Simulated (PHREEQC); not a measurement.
PHREEQC input (ion-association model, phreeqc.dat):

```
SOLUTION 1
  temp 25
  units mmol/kgw
  pH 7 charge
  S(6) 1.2
  Cl 20.74
  Na 20
  Cu(2) 0.37
  C(4) 1 CO2(g) -3.4
END
```

Output:

```
Initial solution 1.

-----------------------------Solution composition------------------------------

	Elements           Molality       Moles

	C(4)              1.348e-05   1.348e-05  Equilibrium with CO2(g)
	Cl                2.074e-02   2.074e-02
	Cu(2)             3.700e-04   3.700e-04
	Na                2.000e-02   2.000e-02
	S(6)              1.200e-03   1.200e-03

----------------------------Description of solution----------------------------

                                       pH  =   2.698      Charge balance
                                       pe  =   4.000
    Specific Conductance (µS/cm,  25°C)  = 3207
                        Density (g/cm³)  =   0.99801
                               Volume (L)  =   1.00333
                        Activity of water  =   0.999
                 Ionic strength (mol/kgw)  =   2.424e-02
                       Mass of water (kg)  =   1.000e+00
                 Total alkalinity (eq/kg)  =  -2.400e-03
                       Total CO2 (mol/kg)  =   1.348e-05
                       Temperature (°C)  =  25.00
                  Electrical balance (eq)  =   3.810e-12
 Percent error, 100*(Cat-|An|)/(Cat+|An|)  =   0.00
                               Iterations  =   9
                                  Total H  = 1.110148e+02
                                  Total O  = 5.551104e+01

----------------------------Distribution of species----------------------------

                                               Log       Log       Log    mole V
   Species          Molality    Activity  Molality  Activity     Gamma  cm³/mol

   H+              2.274e-03   2.006e-03    -2.643    -2.698    -0.054      0.00
   OH-             5.886e-12   5.041e-12   -11.230   -11.298    -0.067     -3.96
   H2O             5.551e+01   9.992e-01     1.744    -0.000     0.000     18.07
C(4)          1.348e-05
   CO2             1.347e-05   1.355e-05    -4.871    -4.868     0.002     34.43
   HCO3-           3.463e-09   3.001e-09    -8.461    -8.523    -0.062     24.85
   CuHCO3+         3.368e-10   2.900e-10    -9.473    -9.538    -0.065     (0)
   NaHCO3          2.890e-11   2.906e-11   -10.539   -10.537     0.002      1.80
   (CO2)2          3.350e-12   3.368e-12   -11.475   -11.473     0.002     68.87
   CuCO3           7.221e-14   7.262e-14   -13.141   -13.139     0.002     (0)
   CO3-2           1.244e-16   7.013e-17   -15.905   -16.154    -0.249     -4.79
   NaCO3-          2.612e-17   2.249e-17   -16.583   -16.648    -0.065     -0.80
   Cu(CO3)2-2      1.167e-26   6.411e-27   -25.933   -26.193    -0.260     (0)
Cl            2.074e-02
   Cl-             2.073e-02   1.778e-02    -1.683    -1.750    -0.067     18.19
   CuCl+           1.074e-05   9.229e-06    -4.969    -5.035    -0.066      0.76
   CuCl2           8.765e-08   8.814e-08    -7.057    -7.055     0.002     31.02
   CuCl3-          6.473e-12   5.561e-12   -11.189   -11.255    -0.066     (0)
   CuCl4-2         8.875e-16   4.957e-16   -15.052   -15.305    -0.253     (0)
Cu(2)         3.700e-04
   Cu+2            3.374e-04   1.928e-04    -3.472    -3.715    -0.243    -26.26
   CuSO4           2.175e-05   2.187e-05    -4.663    -4.660     0.002     13.09
   CuCl+           1.074e-05   9.229e-06    -4.969    -5.035    -0.066      0.76
   CuCl2           8.765e-08   8.814e-08    -7.057    -7.055     0.002     31.02
   CuOH+           1.118e-09   9.602e-10    -8.952    -9.018    -0.066     (0)
   CuHCO3+         3.368e-10   2.900e-10    -9.473    -9.538    -0.065     (0)
   CuCl3-          6.473e-12   5.561e-12   -11.189   -11.255    -0.066     (0)
   Cu(OH)2         9.935e-13   9.991e-13   -12.003   -12.000     0.002     (0)
   Cu2(OH)2+2      7.341e-13   4.034e-13   -12.134   -12.394    -0.260     (0)
   CuCO3           7.221e-14   7.262e-14   -13.141   -13.139     0.002     (0)
   CuCl4-2         8.875e-16   4.957e-16   -15.052   -15.305    -0.253     (0)
   Cu(OH)3-        3.482e-23   2.998e-23   -22.458   -22.523    -0.065     (0)
   Cu(CO3)2-2      1.167e-26   6.411e-27   -25.933   -26.193    -0.260     (0)
   Cu(OH)4-2       5.421e-33   2.979e-33   -32.266   -32.526    -0.260     (0)
H(0)          5.669e-17
   H2              2.834e-17   2.850e-17   -16.548   -16.545     0.002     28.61
Na            2.000e-02
   Na+             1.994e-02   1.722e-02    -1.700    -1.764    -0.064     -1.30
   NaSO4-          5.535e-05   4.796e-05    -4.257    -4.319    -0.062     14.82
   NaHCO3          2.890e-11   2.906e-11   -10.539   -10.537     0.002      1.80
   NaCO3-          2.612e-17   2.249e-17   -16.583   -16.648    -0.065     -0.80
   NaOH            8.633e-24   8.682e-24   -23.064   -23.061     0.002     (0)
O(0)          0.000e+00
   O2              0.000e+00   0.000e+00   -59.293   -59.290     0.002     30.40
S(6)          1.200e-03
   SO4-2           9.970e-04   5.556e-04    -3.001    -3.255    -0.254     14.98
   HSO4-           1.259e-04   1.084e-04    -3.900    -3.965    -0.065     40.39
   NaSO4-          5.535e-05   4.796e-05    -4.257    -4.319    -0.062     14.82
   CuSO4           2.175e-05   2.187e-05    -4.663    -4.660     0.002     13.09

------------------------------Saturation indices-------------------------------

  Phase               SI** log IAP   log K(298 K,   1 atm)

  CO2(g)           -3.40     -4.87   -1.47  CO2	 Pressure   0.0 atm, phi 1.000
  H2(g)           -13.44    -16.55   -3.10  H2
  H2O(g)           -1.50     -0.00    1.50  H2O
  Halite           -5.08     -3.51    1.57  NaCl
  O2(g)           -56.40    -59.29   -2.89  O2

**For a gas, SI = log10(fugacity). Fugacity = pressure * phi / 1 atm.
  For ideal gases, phi = 1.
```

No solid was allowed to form. Rows of some solids may be left out of the saturation table. The pe isn't typed and stays at its default of 4, so the indices of metals, sulfur and redox gases mean little.
